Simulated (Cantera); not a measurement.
Mixture: 4.85 % C₂H₄, 19.9 % O₂, 75.2 % N₂, equivalence ratio 0.73, at 10.0 bar, adiabatic and at constant pressure. Ignition delay is the time to a rise of 400 K.

Cantera simulation using GRI-Mech 3.0 (53 species, 325 reactions); the numbers are that mechanism's predictions, not measurements. GRI-Mech 3.0 was tuned for natural gas; its chemistry of ethylene as a main component is partial and can be far from experiment.

Q: Predict: delay at 1225 K; delay at 1425 K; delay at 1625 K; delay at 1825 K; delay at 2025 K; apparent activation energy between 1825 and 2025 K.

A: delay at 1225 K: 0.521 ms
delay at 1425 K: 12.2 µs
delay at 1625 K: 3.07 µs
delay at 1825 K: 1.49 µs
delay at 2025 K: 0.884 µs
apparent activation energy between 1825 and 2025 K: 80 kJ/mol
